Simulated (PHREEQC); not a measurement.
Predominance of Al at 25 °C: total Al 1e-06 mol/kgw, in an inert sodium salt; pH is set by adding NaOH or an inert acid, and the ionic strength runs from 0.010 to 0.14 mol/kgw over the map. No CO2 enters from the air. The second axis is log10 of total F in mol/kgw; Al is present as Al, under 0.21 atm of O2. Only these solids could form: Gibbsite.  Each point names the form that holds most of the Al.

All values are PHREEQC results (ion-association model, wateq4f.dat), not measurements.

```
log total F | pH from 1 to 9 in steps of 0.5
  -2.6 | CCBBBBBBBBBBBBAFF
 -2.93 | CCCBBBBBBBBBBAAFF
 -3.27 | ECCBBBBBBBBBBAAFF
  -3.6 | ECCCBBBBBBBBAAAFF
 -3.93 | EECCCCBBBBBAAAAFF
 -4.27 | EECCCCCCCCCAAAAFF
  -4.6 | DEECCCCCCCAAAAAFF
 -4.93 | DEEECCCCCCAAAAAFF
 -5.27 | DDEEEECCCCAAAAAFF
  -5.6 | DDDEEEEEEAAAAAAFF
 -5.93 | DDDDEEEEEAAAAAAFF
 -6.27 | DDDDDDDDEAAAAAAFF
  -6.6 | DDDDDDDDDAAAAAAFF
```

Key: A = Gibbsite (solid), B = AlF3 (aq), C = AlF2+, D = Al+3, E = AlF+2, F = Al(OH)4-.

Phases and species missing from the database can't appear, and slow reactions may keep a real system off this map. Fluoro complexes past AlF4- and FeF3 are missing from the database.
